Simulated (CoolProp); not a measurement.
A single-stage vapour-compression cycle with the fluid: evaporating at 295.15 K (dew point), condensing at 336.15 K (bubble point), superheat 2 K, subcooling 8 K, compressor efficiency 0.8, no pressure losses. The same conditions are run with several fluids, on thermodynamics alone (safety and materials aside).

Computed with CoolProp (reference Helmholtz-energy equation of state of each fluid (isohexane: Lemmon 2006; acetone: Lemmon 2006; R1336mzz(E): Akasaka 2023; R236FA: Pan 2012; R142b: Lemmon 2006; n-hexane: Thol 2019)).

```json
[
 {"fluid": "isohexane", "cooling COP": "5.16", "pressure ratio": "4.44", "discharge temperature (K)": "336.2", "refrigerating effect (kJ/kg)": "277", "volumetric capacity (kJ/m³)": "244"},
 {"fluid": "acetone", "cooling COP": "5.36", "pressure ratio": "4.74", "discharge temperature (K)": "___", "refrigerating effect (kJ/kg)": "___", "volumetric capacity (kJ/m³)": "___"},
 {"fluid": "R1336mzz(E)", "cooling COP": "4.86", "pressure ratio": "3.56", "discharge temperature (K)": "336.1", "refrigerating effect (kJ/kg)": "106", "volumetric capacity (kJ/m³)": "1320"},
 {"fluid": "R236FA", "cooling COP": "4.83", "pressure ratio": "3.36", "discharge temperature (K)": "336.1", "refrigerating effect (kJ/kg)": "107", "volumetric capacity (kJ/m³)": "1760"},
 {"fluid": "R142b", "cooling COP": "5.04", "pressure ratio": "3.06", "discharge temperature (K)": "___", "refrigerating effect (kJ/kg)": "161", "volumetric capacity (kJ/m³)": "2210"},
 {"fluid": "n-hexane", "cooling COP": "___", "pressure ratio": "4.77", "discharge temperature (K)": "336.1", "refrigerating effect (kJ/kg)": "295", "volumetric capacity (kJ/m³)": "184"}
]
```

Problem. Fill in the missing entries.

Solution. 
- acetone, discharge temperature (K): 363.5
- acetone, refrigerating effect (kJ/kg): 468
- acetone, volumetric capacity (kJ/m³): 303
- R142b, discharge temperature (K): 344.4
- n-hexane, cooling COP: 5.19

The compression ends wet for: isohexane; R1336mzz(E); R236FA; n-hexane.
